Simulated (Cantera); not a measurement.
Thermodynamics of silicon carbide growth, feed CH3SiCl3 + C2H4 + H2

Feed: 1 mol CH3SiCl3, a varied amount of C2H4, 630 mol H2, held at 1.20 mbar.

Cantera equilibrium calculation (NASA polynomials, part measured and part estimated; ideal gas, pure solids and liquids). Candidate condensed phases: C, C6H6, C7H8, C8H18, Si, SiC; 109 gas species. The feed counts by its element totals alone. The tables' values for SiCl3 are old estimates. Kinetics and transport are ignored.

Map the stable condensed phases over T = 1825, 1900, 1975, 2050, 2125, 2200, 2275, 2350, 2425 K and n(C2H4) in mol = 0.012, 0.024, 0.047, 0.091, 0.18, 0.35, 0.68.


```
T in K \ n(C2H4) in mol
         0.012 0.024 0.047 0.091  0.18  0.35  0.68
   2425      A     A     A     A     A     A     A
   2350      A     A     A     A     A     A     A
   2275      A     A     A     A     A     A     A
   2200      A     A     A     A     A     A     A
   2125      A     A     A     A     A     A     B
   2050      A     A     A     A     A     B     B
   1975      C     C     C     C     C     C     C
   1900      D     D     D     D     C     C     C
   1825      D     D     D     D     C     C     C
```
A: gas only; B: C; C: C + SiC; D: SiC.
